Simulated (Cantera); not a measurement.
Cantera with NASA thermochemical tables; ideal gases at 1 bar, condensed phases pure. Values are per mole of reaction as written; species without (g) are pure solids or liquids, kept so even where they would boil at 1 bar. NbO: taken at fixed stoichiometry.

NbO + H2O(g) = H2(g) + NbO2(g)

| T (K) | ΔH° (kJ) | ΔS° (J/K) | ΔG° (kJ) | log10 K | condensed phases |
|---|---|---|---|---|---|
| 1623 | [?] | [?] | [?] | [?] | NbO(s) |
| 1698 | 451.0 | 159.5 | 180.2 | -5.54 | NbO(s) |
| 1773 | 449.7 | 158.7 | 168.3 | -4.96 | NbO(s) |
| 1848 | 448.3 | 158.0 | 156.4 | -4.42 | NbO(s) |
| 1923 | [?] | [?] | [?] | [?] | NbO(s) |
| 1998 | 445.4 | 156.5 | 132.8 | -3.47 | NbO(s) |
| 2073 | 443.8 | 155.7 | 121.1 | -3.05 | NbO(s) |
| 2148 | [?] | [?] | [?] | [?] | NbO(s) |
| 2223 | [?] | [?] | [?] | [?] | NbO(l) |

What belongs in the gaps?


- 1623, ΔH° (kJ): 452.2
- 1623, ΔS° (J/K): 160.2
- 1623, ΔG° (kJ): 192.2
- 1623, log10 K: -6.18
- 1923, ΔH° (kJ): 446.9
- 1923, ΔS° (J/K): 157.2
- 1923, ΔG° (kJ): 144.6
- 1923, log10 K: -3.93
- 2148, ΔH° (kJ): 442.2
- 2148, ΔS° (J/K): 154.9
- 2148, ΔG° (kJ): 109.4
- 2148, log10 K: -2.66
- 2223, ΔH° (kJ): 355.1
- 2223, ΔS° (J/K): 115.5
- 2223, ΔG° (kJ): 98.4
- 2223, log10 K: -2.31
